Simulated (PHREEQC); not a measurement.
Part of a PHREEQC output (ion-association model, wateq4f.dat) (species under 1e-09 mol/kgw left out):

```
Initial solution 1.

-----------------------------Solution composition------------------------------

	Elements           Molality       Moles

	Cs                8.500e-02   8.500e-02
	F                 2.650e-01   2.650e-01
	Li                2.600e-03   2.600e-03
	S(6)              8.700e-02   8.700e-02

----------------------------Description of solution----------------------------

                                       pH  =   1.657      Charge balance
                                       pe  =   4.000
                        Activity of water  =   0.992
                 Ionic strength (mol/kgw)  =   1.362e-01
                       Mass of water (kg)  =   1.000e+00
                 Total alkalinity (eq/kg)  =  -3.514e-01
                       Temperature (°C)  =  75.00
                  Electrical balance (eq)  =  -3.449e-10
 Percent error, 100*(Cat-|An|)/(Cat+|An|)  =  -0.00
                               Iterations  =   9
                                  Total H  = 1.113638e+02
                                  Total O  = 5.585422e+01

----------------------------Distribution of species----------------------------

                                               Log       Log       Log    mole V
   Species          Molality    Activity  Molality  Activity     Gamma  cm³/mol

   H+              2.759e-02   2.201e-02    -1.559    -1.657    -0.098      0.00
   H2O             5.551e+01   9.924e-01     1.744    -0.003     0.000     18.48
Cs            8.500e-02
   Cs+             8.500e-02   6.314e-02    -1.071    -1.200    -0.129     (0)
F             2.650e-01
   HF              2.183e-01   2.253e-01    -0.661    -0.647     0.014     (0)
   H2F2            1.805e-02   1.863e-02    -1.743    -1.730     0.014     (0)
   F-              3.578e-03   2.562e-03    -2.446    -2.591    -0.145     (0)
   HF2-            3.497e-03   2.504e-03    -2.456    -2.601    -0.145     (0)
Li            2.600e-03
   Li+             2.528e-03   1.921e-03    -2.597    -2.716    -0.119     (0)
   LiSO4-          7.178e-05   5.341e-05    -4.144    -4.272    -0.128     (0)
S(6)          8.700e-02
   HSO4-           6.588e-02   4.844e-02    -1.181    -1.315    -0.134     (0)
   SO4-2           2.104e-02   6.369e-03    -1.677    -2.196    -0.519     (0)
   LiSO4-          7.178e-05   5.341e-05    -4.144    -4.272    -0.128     (0)

------------------------------Saturation indices-------------------------------

  Phase               SI** log IAP   log K(348 K,   1 atm)

  H2(g)           -11.31    -14.65   -3.34  H2
  H2O(g)           -0.41     -0.00    0.40  H2O
  O2(g)           -46.17    -49.27   -3.10  O2

**For a gas, SI = log10(fugacity). Fugacity = pressure * phi / 1 atm.
  For ideal gases, phi = 1.
```

### Question
What share of the S does its main species hold, and what mean charge does dissolved S carry?

### Answer
HSO4- holds 76 % of the S; over all its species the charge per S is -1.24.

No solid was allowed to form. wateq4f.dat counts part of the HF as a dimer, H2F2, which phreeqc.dat doesn't know; its constant is uncertain. At this temperature some constants are extrapolated from 25 °C, and those without enthalpy data are left unchanged. Rows of some solids may be left out of the saturation table. The pe isn't typed and stays at its default of 4, so the indices of metals, sulfur and redox gases mean little. Solids whose constants lack an enthalpy keep their 25 °C log K in the table.
